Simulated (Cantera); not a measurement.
# Premixed flame

A freely propagating, adiabatic, planar premixed flame of 4.18 % C₂H₄, 16.9 % O₂, 63.5 % N₂, 15.4 % CO₂, equivalence ratio 0.74, unburnt at 650 K and 100.0 Torr; mixture-averaged transport, grid criteria slope 0.08 and curve 0.16, no radiation.

Cantera simulation using GRI-Mech 3.0 (53 species, 325 reactions); the numbers are that mechanism's predictions, not measurements. GRI-Mech 3.0 was tuned for natural gas; its chemistry of ethylene as a main component is partial and can be far from experiment. Burning velocities carry a grid error of a few per cent, more on coarse grids.

```tsv
z (mm)	T (K)	u (m/s)	x C₂H₄	x O₂	x CO₂	x H₂O₂	x CH₂CO	x CH₃
-7.58	650	1.71	0.0417	0.169	0.154	1.26e-8	<1e-8	<1e-8
-5.06	650	1.71	0.0417	0.169	0.154	2.00e-7	2.59e-8	4.50e-8
-3.79	651	1.71	0.0417	0.169	0.154	1.01e-6	1.81e-7	1.99e-7
-2.53	658	1.74	0.0414	0.168	0.154	8.81e-6	3.63e-6	1.52e-6
-1.26	798	2.12	0.0360	0.154	0.153	6.37e-5	0.000231	8.60e-5
-0.632	1075	2.89	0.0227	0.128	0.155	6.31e-5	0.00118	0.000366
0	1380	3.76	0.00637	0.0957	0.160	8.68e-6	0.00146	0.000415
0.632	1521	4.16	0.000490	0.0761	0.168	2.59e-7	0.000368	7.27e-5
1.26	1550	4.24	1.44e-5	0.0684	0.175	1.71e-7	3.00e-5	3.81e-6
2.53	1573	4.29	<1e-8	0.0633	0.184	1.64e-7	8.32e-8	1.16e-8
5.06	1605	4.36	<1e-8	0.0603	0.192	1.44e-7	<1e-8	<1e-8
10.1	1648	4.46	<1e-8	0.0585	0.196	1.14e-7	<1e-8	<1e-8
20.2	1705	4.60	<1e-8	0.0567	0.201	8.03e-8	<1e-8	<1e-8
```
x: mole fraction of selected species; z is measured from the peak of heat release.

```json
{
  "laminar_burning_velocity": "171 cm/s",
  "thermal_thickness": "2.53 mm",
  "peak x(H₂O₂)": "7.26e-5",
  "peak x(CH₂CO)": "0.00165",
  "peak x(CH₃)": "0.000477",
  "grid_points": "164"
}
```
